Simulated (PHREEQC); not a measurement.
Model water analysis in mg/L, 70 °C, pH 6.61, pe 0.5:

| constituent | mg/L |
|---|---|
| Na | 1440 |
| K | 1.05 |
| Ca | 373 |
| Mg | 80 |
| Cl | 2870 |
| S(6) as SO4 | 352 |
| Alkalinity as HCO3 | 30.7 |
| Zn | 16.2 |
| Li | 0.301 |
| Si as SiO2 | 1.66 |
| Ba | 2.75 |

Valence states are taken as typed.

Equilibrium calculation in PHREEQC: ion-association model, phreeqc.dat.

This is a speciation only: nothing precipitates in the calculation.

Order these Mg species by the share of Mg that they hold, largest first: Mg+2, MgSO4, MgHCO3+.

Mg+2 (84 %), MgSO4 (15 %), MgHCO3+ (0.25 %)

Order these Ca species by the share of Ca that they hold, largest first: CaHCO3+, Ca+2, CaSO4.

Ca+2 (94 %), CaSO4 (6.1 %), CaHCO3+ (0.26 %)

The pH is 6.61 and the ionic strength 0.100 mol/kgw. Examples of supersaturated solids here: Barite. Others may be too. Away from 25 °C the constants follow the database's enthalpies or fits; those with neither stay at their 25 °C values.
